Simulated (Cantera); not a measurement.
Input (Python, Cantera):

```python
import numpy as np
import cantera as ct

gas = ct.Solution("gri30.yaml")
gas.TPX = 1250, 1300000, {'CH4': 1, 'CO': 0.32, 'O2': 4.8, 'N2': 18}
reactor = ct.IdealGasConstPressureReactor(gas, energy="on", clone=False)
net = ct.ReactorNet([reactor])
net.rtol, net.atol = 1e-08, 1e-16
show = ['CH4', 'CO', 'O2', 'H2O', 'CH2O', 'C2H6', 'H2O2']
times = np.geomspace(9e-06, 2, 11)

steps = ct.SolutionArray(gas, extra=["t"])
rows = []
print(f"{'t/s':>10s}{'T/K':>9s}{'P/Pa':>11s}" + "".join(f"{s:>11s}" for s in show))
for t in times:
    while net.time < t:
        t_next = net.step()
        steps.append(gas.state, t=t_next)
    rows.append([np.interp(t, steps.t, y) for y in (steps.T, steps.P, *steps(*show).X.T)])
    print(f"{t:10.3e}{rows[-1][0]:9.1f}{rows[-1][1]:11.4g}" + "".join(f"{x:11.3e}" for x in rows[-1][2:]))
rate = np.gradient(steps.T, steps.t)
print("integrator steps:", len(steps.t))
if steps.T.max() > steps.T[0] + 200:
    print(f"time of steepest temperature rise: {steps.t[rate.argmax()]:.4e} s")
gas.TPX = 1250, 1300000, {'CH4': 1, 'CO': 0.32, 'O2': 4.8, 'N2': 18}
gas.equilibrate("HP")
print(f"equilibrium (HP): T = {gas.T:.1f} K  " + "  ".join(f"{s} {gas[s].X[0]:.3e}" for s in show))
```

Result:

```
       t/s      T/K       P/Pa        CH4         CO         O2        H2O       CH2O       C2H6       H2O2
 9.000e-06   1250.0    1.3e+06  4.146e-02  1.327e-02  1.990e-01  5.954e-08  1.722e-08  1.092e-10  2.139e-09
 3.083e-05   1250.0    1.3e+06  4.146e-02  1.327e-02  1.990e-01  4.926e-07  2.459e-07  6.305e-09  1.428e-08
 1.056e-04   1250.0    1.3e+06  4.145e-02  1.327e-02  1.990e-01  6.443e-06  4.370e-06  5.307e-07  5.248e-08
 3.616e-04   1250.6    1.3e+06  4.135e-02  1.326e-02  1.989e-01  8.235e-05  5.665e-05  1.756e-05  1.881e-07
 1.239e-03   1261.7    1.3e+06  3.981e-02  1.340e-02  1.976e-01  1.526e-03  6.710e-04  2.755e-04  3.983e-06
 4.243e-03   2215.7    1.3e+06  3.348e-21  3.094e-04  1.094e-01  8.222e-02  1.411e-13 -1.087e-36  3.478e-07
 1.453e-02   2212.9    1.3e+06  3.694e-21  3.045e-04  1.088e-01  8.224e-02  1.369e-13 -1.368e-38  3.442e-07
 4.977e-02   2205.8    1.3e+06  3.272e-21  2.924e-04  1.072e-01  8.228e-02  1.269e-13  4.026e-39  3.353e-07
 1.705e-01   2198.4    1.3e+06  2.874e-21  2.802e-04  1.055e-01  8.232e-02  1.171e-13  3.162e-39  3.261e-07
 5.839e-01   2197.5    1.3e+06  2.829e-21  2.788e-04  1.053e-01  8.232e-02  1.160e-13  3.071e-39  3.250e-07
 2.000e+00   2197.5    1.3e+06  2.829e-21  2.788e-04  1.053e-01  8.232e-02  1.160e-13  3.071e-39  3.250e-07
integrator steps: 1995
time of steepest temperature rise: 1.6203e-03 s
equilibrium (HP): T = 2197.5 K  CH4 4.310e-21  CO 2.788e-04  O2 1.053e-01  H2O 8.232e-02  CH2O 1.160e-13  C2H6 4.972e-39  H2O2 3.250e-07
```

Detailed kinetics in Cantera: GRI-Mech 3.0 (53 species, 325 reactions). The pressure lies above the range GRI-Mech 3.0 was tuned for (to about 10 atm).
